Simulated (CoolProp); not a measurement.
The fluid at 298.15 K and 0.244 MPa is compressed adiabatically to 1.54 MPa with isentropic efficiency 0.9. The same conditions are run with several fluids, on thermodynamics alone (safety and materials aside).

Values from CoolProp's reference Helmholtz-energy equation of state of each fluid (oxygen: Schmidt 1985; R143a: Lemmon and Jacobsen 2000; R1123: Akasaka 2020; C3F8 (R218): Lemmon 2006).

Task: Rank oxygen, R143a, R1123, C3F8 (R218) by work (kJ/kg), highest first.

Result: oxygen (208), R1123 (65.9), R143a (61.7), C3F8 (R218) (25.0)

```csv
fluid,final temperature (K),final density (kg/m³)
oxygen,518.2,11.4
R143a,371.9,47.8
R1123,379.5,43.4
C3F8 (R218),342.3,135
```

Above 300 K oxygen's equation is extrapolated.
